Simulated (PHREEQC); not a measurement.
Predominance of Cu at 25 °C: total Cu 3e-05 mol/kgw, in an inert sodium salt; pH is set by adding NaOH or an inert acid, and the ionic strength runs from 0.10 to 0.24 mol/kgw over the map. No CO2 enters from the air. The second axis is pe, inside the stability field of water, with full redox equilibrium. The run lets Tenorite, CuMetal, Cuprite precipitate or redissolve, and no other solid.  Each point names the form that holds most of the Cu.

All values are PHREEQC results (ion-association model, wateq4f.dat), not measurements.

**Question.** At pe = -4, how does the predominant form change with pH (grid from 5 to 13, step 1)?

**Answer.** CuMetal (solid) at pH 5 to 11; Cuprite (solid) at pH 12 to 13.

**Question.** At pe = 5, how does the predominant form change with pH (grid from 1 to 13, step 1)?

**Answer.** Cu+2 at pH 1 to 6; Tenorite (solid) at pH 7 to 13.

Phases and species missing from the database can't appear, and slow reactions may keep a real system off this map.
